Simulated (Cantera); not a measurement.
Source: NASA polynomial tables (part measured, part estimated), evaluated in Cantera. Values are per mole of reaction as written; species without (g) are pure solids or liquids, kept so even where they would boil at 1 bar.

2 NF3(g) + 3 Sr → 2 N(g) + 3 SrF2, with ΔH° = -2443.2 kJ and ΔS° = -132.5 J/K at 300 K.

Question: How far is the shortcut ΔG° ≈ ΔH°(300 K) − T·ΔS°(300 K) from the full temperature-dependent value at 823, 873, 923, 973, 1023, 1073, 1123, 1173, 1223, 1273 K?

Answer: 
| T (K) | shortcut (kJ) | full (kJ) | difference (kJ) | difference in log10 K | condensed phases |
|---|---|---|---|---|---|
| 823 | -2334.2 | -2350.8 | 16.6 | -1.05 | Sr(s), SrF2(s) |
| 873 | -2327.6 | -2346.6 | 19.0 | -1.14 | Sr(s), SrF2(s) |
| 923 | -2321.0 | -2342.5 | 21.6 | -1.22 | Sr(s), SrF2(s) |
| 973 | -2314.3 | -2338.5 | 24.2 | -1.30 | Sr(s), SrF2(s) |
| 1023 | -2307.7 | -2334.6 | 26.9 | -1.37 | Sr(s), SrF2(s) |
| 1073 | -2301.1 | -2330.1 | 29.0 | -1.41 | Sr(l), SrF2(s) |
| 1123 | -2294.5 | -2325.2 | 30.7 | -1.43 | Sr(l), SrF2(s) |
| 1173 | -2287.8 | -2320.4 | 32.6 | -1.45 | Sr(l), SrF2(s) |
| 1223 | -2281.2 | -2315.8 | 34.5 | -1.48 | Sr(l), SrF2(s) |
| 1273 | -2274.6 | -2311.3 | 36.7 | -1.51 | Sr(l), SrF2(s) |
The shortcut ignores heat capacities and the phase changes listed.
